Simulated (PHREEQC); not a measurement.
PHREEQC input (Pitzer model, pitzer.dat):

```
SOLUTION 1
  temp 25
  units mol/kgw
  pH 7 charge
  C(4) 2
  Na 4
  S(6) 0.13
  K 0.425
  Br 0.165
END
```

Output (species under 1e-12 mol/kgw left out):

```
Initial solution 1.

-----------------------------Solution composition------------------------------

	Elements           Molality       Moles

	Br                1.650e-01   1.650e-01
	C(4)              2.000e+00   2.000e+00
	K                 4.250e-01   4.250e-01
	Na                4.000e+00   4.000e+00
	S(6)              1.300e-01   1.300e-01

----------------------------Description of solution----------------------------

                                       pH  =  11.913      Charge balance
                                       pe  =   4.000
    Specific Conductance (µS/cm,  25°C)  = 105377
                        Density (g/cm³)  =   1.20533
                               Volume (L)  =   1.04073
                        Activity of water  =   0.915
                 Ionic strength (mol/kgw)  =   6.547e+00
                       Mass of water (kg)  =   1.000e+00
                 Total alkalinity (eq/kg)  =   4.000e+00
                       Total CO2 (mol/kg)  =   2.000e+00
                       Temperature (°C)  =  25.00
                  Electrical balance (eq)  =   7.899e-14
 Percent error, 100*(Cat-|An|)/(Cat+|An|)  =   0.00
                               Iterations  =  19
                         Gamma iterations  =   5
                      Osmotic coefficient  =   0.72901
                         Density of water  =   0.99704
                                  Total H  = 1.110283e+02
                                  Total O  = 6.203415e+01

----------------------------Distribution of species----------------------------

                                                    MacInnes  MacInnes
                                MacInnes       Log       Log       Log    mole V
   Species          Molality    Activity  Molality  Activity     Gamma  cm³/mol

   OH-             7.930e-03   7.576e-03    -2.101    -2.121    -0.020      5.41
   H+              3.664e-12   1.223e-12   -11.436   -11.913    -0.477      0.00
   H2O             5.551e+01   9.154e-01     1.744    -0.038     0.000     18.07
Br            1.650e-01
   Br-             1.650e-01   1.229e-01    -0.783    -0.910    -0.128     26.20
C(4)          2.000e+00
   CO3-2           1.992e+00   7.117e-02     0.299    -1.148    -1.447      9.47
   HCO3-           7.930e-03   1.901e-03    -2.101    -2.721    -0.620     37.95
   CO2             2.673e-09   5.576e-09    -8.573    -8.254     0.319     34.43
K             4.250e-01
   K+              4.250e-01   2.520e-01    -0.372    -0.599    -0.227     12.36
Na            4.000e+00
   Na+             4.000e+00   1.720e+00     0.602     0.235    -0.367      1.37
S(6)          1.300e-01
   SO4-2           1.300e-01   2.846e-03    -0.886    -2.546    -1.660     26.86

------------------------------Saturation indices-------------------------------

  Phase               SI** log IAP   log K(298 K,   1 atm)

  Arcanite         -1.86     -3.74   -1.88  K2SO4
  Burkeite         -4.05     -4.83   -0.77  Na6CO3(SO4)2
  CO2(g)           -6.79     -8.25   -1.47  CO2
  Glaserite        -2.85     -6.65   -3.80  NaK3(SO4)2
  H2O(g)           -1.54     -0.04    1.50  H2O
  Kalicinite       -3.72    -13.66   -9.94  KHCO3
  Mirabilite       -1.22     -2.46   -1.24  Na2SO4:10H2O
  Misenite        -83.28    -94.08  -10.81  K8H6(SO4)7
  Nahcolite        -2.08    -12.82  -10.74  NaHCO3
  Natron           -0.24     -1.06   -0.82  Na2CO3:10H2O
  Thenardite       -1.77     -2.07   -0.30  Na2SO4
  Trona            -2.19    -13.58  -11.38  Na3H(CO3)2:2H2O

**For a gas, SI = log10(fugacity). Fugacity = pressure * phi / 1 atm.
  For ideal gases, phi = 1.
```

This is a speciation only: nothing precipitates in the calculation. Species that the database lacks are ignored. In brines, pH and single-ion activities rest on the MacInnes convention. Rows of some solids may be left out of the saturation table. The pe isn't typed and stays at its default of 4, so the indices of metals, sulfur and redox gases mean little.
